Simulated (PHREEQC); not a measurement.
Part of a PHREEQC output (ion-association model, phreeqc.dat) (species under 1e-09 mol/kgw left out):

```
Initial solution 1.

-----------------------------Solution composition------------------------------

	Elements           Molality       Moles

	Cl                3.200e-02   3.200e-02
	Cu(2)             1.600e-02   1.600e-02
	N(5)              2.200e-02   2.200e-02

----------------------------Description of solution----------------------------

                                       pH  =   1.734      Charge balance
                                       pe  =   4.000
    Specific Conductance (µS/cm,  31°C)  = 12722
                        Density (g/cm³)  =   0.99802
                               Volume (L)  =   1.00553
                        Activity of water  =   0.998
                 Ionic strength (mol/kgw)  =   6.847e-02
                       Mass of water (kg)  =   1.000e+00
                 Total alkalinity (eq/kg)  =  -2.200e-02
                       Temperature (°C)  =  31.00
                  Electrical balance (eq)  =   7.954e-17
 Percent error, 100*(Cat-|An|)/(Cat+|An|)  =   0.00
                               Iterations  =   8
                                  Total H  = 1.110344e+02
                                  Total O  = 5.557222e+01

----------------------------Distribution of species----------------------------

                                               Log       Log       Log    mole V
   Species          Molality    Activity  Molality  Activity     Gamma  cm³/mol

   H+              2.200e-02   1.847e-02    -1.658    -1.734    -0.076      0.00
   H2O             5.551e+01   9.984e-01     1.744    -0.001     0.000     18.10
Cl            3.200e-02
   Cl-             3.123e-02   2.472e-02    -1.505    -1.607    -0.102     18.43
   CuCl+           7.513e-04   5.964e-04    -3.124    -3.224    -0.100     -0.53
   CuCl2           8.305e-06   8.437e-06    -5.081    -5.074     0.007     37.41
   CuCl3-          1.035e-09   8.213e-10    -8.985    -9.086    -0.100     (0)
Cu(2)         1.600e-02
   Cu+2            1.524e-02   6.721e-03    -1.817    -2.173    -0.356    -26.09
   CuCl+           7.513e-04   5.964e-04    -3.124    -3.224    -0.100     -0.53
   CuCl2           8.305e-06   8.437e-06    -5.081    -5.074     0.007     37.41
   CuOH+           4.577e-09   3.633e-09    -8.339    -8.440    -0.100     (0)
   CuCl3-          1.035e-09   8.213e-10    -8.985    -9.086    -0.100     (0)
N(5)          2.200e-02
   NO3-            2.200e-02   1.719e-02    -1.658    -1.765    -0.107     30.24

------------------------------Saturation indices-------------------------------

  Phase               SI** log IAP   log K(304 K,   1 atm)

  H2(g)           -11.53    -14.64   -3.11  H2
  H2O(g)           -1.35     -0.00    1.35  H2O
  O2(g)           -58.27    -61.20   -2.93  O2

**For a gas, SI = log10(fugacity). Fugacity = pressure * phi / 1 atm.
  For ideal gases, phi = 1.
```

Problem. What share of the Cu does its main species hold, and what mean charge does dissolved Cu carry?

Solution. Cu+2 holds 95 % of the Cu; over all its species the charge per Cu is 1.95.

This is a speciation only: nothing precipitates in the calculation. Rows of some solids may be left out of the saturation table. The pe isn't typed and stays at its default of 4, so the indices of metals, sulfur and redox gases mean little.
